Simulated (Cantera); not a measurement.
Feed: 1 mol Ti, 8 mol NH3, 430 mol H2, equilibrated at 40.0 Pa.

Method: chemical equilibrium by Gibbs-energy minimisation in Cantera with the NASA 1993 tables (ideal gas, pure condensed phases). Candidate condensed phases: Ti, TiN; 10 gas species. TiN: taken at fixed stoichiometry. Equilibrium is a limit: real reactors are often held back by kinetics, nucleation or transport. All values below are at 1052 °C.

Base state: H2 0.992, N2 0.00786, H 8.14e-5 (mole fractions); condensed: TiN(s).

Task: What changes in the equilibrium state with this change: NH3 from 8 to 0.77 mol?

Result: 
| species | before | after |
|---|---|---|
| H2 | 0.992 | 1.000 |
| H | 8.14e-5 | 8.18e-5 |
| N2 | 0.00786 | <1e-9 |
| TiN(s), mol | 1.00 | 0.770 |
| Ti(β), mol | 0 | 0.230 |
Mutual solubility and eutectic melting of coexisting phases are not modelled. Condensed phases not in the tables: Ti2N, N, O or C dissolved in the metal.
